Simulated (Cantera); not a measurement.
## Adiabatic ignition

An adiabatic, constant-volume homogeneous reactor starts with 7.82 % CH4, 0.328 % C2H6, 19.3 % O2, 72.5 % N2, equivalence ratio 0.87, at 1325 K and 750 Torr.

Cantera simulation using GRI-Mech 3.0 (53 species, 325 reactions); the numbers are that mechanism's predictions, not measurements.

```tsv
t (s)	T (K)	P (bar)	x CH4	x C2H6	x O2	x H2O2	x CH3	x CH2CO	x H2
2.00e-6	1325	1.000	0.0782	0.00328	0.193	1.77e-11	3.16e-7	<1e-12	5.82e-10
7.29e-6	1325	1.000	0.0782	0.00328	0.193	2.35e-10	1.15e-6	<1e-12	4.39e-9
2.65e-5	1325	1.000	0.0782	0.00328	0.193	3.16e-9	4.22e-6	<1e-12	4.46e-8
9.67e-5	1325	1.000	0.0782	0.00327	0.193	4.26e-8	1.56e-5	4.76e-11	6.41e-7
0.000352	1325	1.00	0.0781	0.00325	0.193	3.69e-7	5.50e-5	1.30e-8	1.51e-5
0.00128	1330	1.00	0.0772	0.00317	0.192	1.36e-6	0.000104	1.86e-6	0.000252
0.00468	2808	2.20	<1e-12	<1e-12	0.0320	4.57e-7	<1e-12	<1e-12	0.0115
0.0170	2807	2.20	<1e-12	<1e-12	0.0317	4.54e-7	<1e-12	<1e-12	0.0116
0.0620	2807	2.20	<1e-12	<1e-12	0.0317	4.54e-7	<1e-12	<1e-12	0.0116
0.226	2807	2.20	<1e-12	<1e-12	0.0317	4.54e-7	<1e-12	<1e-12	0.0116
0.823	2807	2.20	<1e-12	<1e-12	0.0317	4.54e-7	<1e-12	<1e-12	0.0116
3.00	2807	2.20	<1e-12	<1e-12	0.0317	4.54e-7	<1e-12	<1e-12	0.0116
```
x: mole fraction; the columns are a selection and need not sum to one.

```yaml
time_of_steepest_temperature_rise: 2.96 ms
temperature at 3.00 s: 2807 K
equilibrium_temperature: 2807 K
x(CH4) at 3.00 s: <1e-12 (gas-phase equilibrium <1e-12)
x(C2H6) at 3.00 s: <1e-12 (gas-phase equilibrium <1e-12)
x(O2) at 3.00 s: 0.0317 (gas-phase equilibrium 0.0317)
```
